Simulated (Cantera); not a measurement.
# Equilibrium for titanium nitride, carbide and oxide coatings: Ti(NMe₂)₄ + N₂ + H₂

Feed: 1 mol Ti(NMe₂)₄, 1.1 mol N₂, 26 mol H₂, equilibrated at 38.0 mbar.

Cantera equilibrium calculation (NASA polynomials, part measured and part estimated; ideal gas, pure solids and liquids). Candidate condensed phases: C, C₆H₆, C₇H₈, C₈H₁₈, Ti, TiC, TiN; 93 gas species. The feed counts by its element totals alone. TiN, TiC: taken at fixed stoichiometry. Condensed phases not in the tables: solid solutions among these carbides, nitrides and lower oxides. Rates play no part.

From 1150 K to 1375 K the condensed part is C(graphite) + TiN(s). From 1450 K to 2125 K the condensed part is C(graphite) + TiC(s).

```
T (K)  log p H₂  log p N₂  log p H  log p HCN  log p C₂H₂ (acetylene)  n C(graphite)  n TiN(s)  n TiC(s)
-----  --------  --------  -------  ---------  ----------------------  -------------  --------  --------
1150      -1.45     -2.61    -7.85      -6.41                   -8.86           7.97      1.00         0
1225      -1.45     -2.61    -7.23      -6.04                   -8.24           7.98      1.00         0
1300      -1.45     -2.61    -6.68      -5.72                   -7.69           7.99      1.00         0
1375      -1.45     -2.61    -6.19      -5.43                   -7.20           7.99      1.00         0
1450      -1.45     -2.54    -5.75      -5.13                   -6.77           6.99         0      1.00
1525      -1.45     -2.54    -5.35      -4.90                   -6.37           6.98         0      1.00
1600      -1.45     -2.54    -4.99      -4.69                   -6.02           6.97         0      1.00
1675      -1.45     -2.55    -4.66      -4.50                   -5.69           6.96         0      1.00
1750      -1.46     -2.55    -4.36      -4.32                   -5.39           6.94         0      1.00
1825      -1.46     -2.55    -4.08      -4.16                   -5.12           6.91         0      1.00
1900      -1.46     -2.55    -3.83      -4.02                   -4.87           6.86         0      1.00
1975      -1.46     -2.55    -3.59      -3.88                   -4.65           6.80         0     1.000
2050      -1.46     -2.56    -3.37      -3.76                   -4.43           6.72         0     1.000
2125      -1.46     -2.57    -3.17      -3.65                   -4.24           6.61         0     1.000
```
log p: log10 of the partial pressure in bar; n: condensed amount in mol.
